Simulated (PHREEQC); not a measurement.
Predominance of Cd at 25 °C: total Cd 8e-05 mol/kgw, in an inert sodium salt; pH is set by adding NaOH or an inert acid, and the ionic strength runs from 0.0014 to 0.53 mol/kgw over the map. No CO2 enters from the air. The second axis is log10 of total C(4) in mol/kgw; Cd is present as Cd, under 0.21 atm of O2. The run lets Cd(OH)2, Otavite precipitate or redissolve, and no other solid.  Each point names the form that holds most of the Cd.

Equilibrium calculation in PHREEQC: ion-association model, wateq4f.dat.

```
log total C(4) | pH from 4 to 13 in steps of 0.75
    -1 | b  b  a  a  a  a  a  a  a  a  a  c  c
 -1.42 | b  b  a  a  a  a  a  a  a  a  a  c  c
 -1.83 | b  b  b  a  a  a  a  a  a  a  a  c  c
 -2.25 | b  b  b  a  a  a  a  a  a  a  a  c  c
 -2.67 | b  b  b  a  a  a  a  a  a  a  c  c  c
 -3.08 | b  b  b  a  a  a  a  a  a  a  c  c  c
  -3.5 | b  b  b  b  a  a  a  a  a  a  c  c  c
 -3.92 | b  b  b  b  a  a  a  a  a  c  c  c  c
 -4.33 | b  b  b  b  b  b  a  a  a  c  c  c  c
 -4.75 | b  b  b  b  b  b  b  c  c  c  c  c  c
 -5.17 | b  b  b  b  b  b  b  c  c  c  c  c  c
 -5.58 | b  b  b  b  b  b  b  c  c  c  c  c  c
    -6 | b  b  b  b  b  b  b  c  c  c  c  c  c
```

Key: a = Otavite (solid), b = Cd+2, c = Cd(OH)2 (solid).

Phases and species missing from the database can't appear, and slow reactions may keep a real system off this map.
